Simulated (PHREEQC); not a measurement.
0.26 g of hydrous ferric oxide (600 m²/g; 0.2 weak and 0.005 strong sites per Fe, Dzombak-Morel constants, diffuse double layer) in 1 kg of water with 0.005 mol/kgw of an inert sodium salt and 9.2e-07 mol/kgw MnCl2, 3e-06 mol/kgw NaF and 0.00037 mol/kgw CdCl2, at 25 °C; the pH is set by adding NaOH or the inert anion's acid. No oxygen is let in. CO2 from the air is kept out. Nothing may precipitate in this run.

Base run: PHREEQC, ion-association model, wateq4f.dat. Each further column changes one thing. The table gives F sorbed (%).

| pH | base | no electrostatic term (-no_edl) | background salt from 0.005 to 0.0005 mol/kgw | oxide from 0.26 to 1.3 g/kgw |
|---|---|---|---|---|
| 3 | 95.9 | 0.6 | 98.0 | 99.1 |
| 4.33 | 94.9 | 1.3 | 97.1 | 98.9 |
| 5 | 88.7 | 1.3 | 92.4 | 97.5 |
| 5.67 | 73.5 | 1.4 | 78.9 | 93.3 |
| 7 | 21.8 | 1.1 | 24.3 | 55.8 |
| 8.33 | 3.4 | 0.7 | 3.6 | 7.5 |
| 9 | 0.8 | 0.4 | 0.9 | 1.8 |
| 9.67 | 0.2 | 0.1 | 0.2 | 0.4 |
| 11 | 0.0 | 0.0 | 0.0 | 0.0 |

In at least one series the solution becomes supersaturated in solids that the run did not let form, among them Cd(OH)2. The oxide is taken as insoluble; below pH 4 it would dissolve.
